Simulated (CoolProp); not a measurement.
Properties of CF3OCH3 (HFE-143m) along the isobar 14.6 bar (Tc = 104.8 °C, pc = 36.45 bar, ω = 0.289).

The numbers come from the reference Helmholtz-energy equation of state, Akasaka 2012 in CoolProp.

```tsv
T (°C)	phase	Z	cv (kJ/(kg K))	speed of sound (m/s)	Joule-Thomson coefficient (K/MPa)
-21.45	liquid	0.05653	0.9269	708.5	-0.2715
-11.65	liquid	0.05562	0.9372	667.6	-0.2417
-1.85	liquid	0.05488	0.9482	626.5	-0.2059
8.05	liquid	0.05429	0.9599	584.5	-0.1616
17.85	liquid	0.05388	0.9722	542.3	-0.1070
27.65	liquid	0.05367	0.9851	499.0	-0.03702
37.45	liquid	0.05369	0.9991	454.2	0.05575
47.25	liquid	0.05400	1.015	407.1	0.1848
57.05	liquid	0.05472	1.033	356.4	0.3775
66.85	gas	0.7352	1.017	136.7	19.47
76.65	gas	0.7696	1.006	143.8	16.87
86.45	gas	0.7968	1.007	150.0	14.92
96.25	gas	0.8193	1.012	155.4	13.38
106.05	gas	0.8382	1.020	160.3	12.10
```
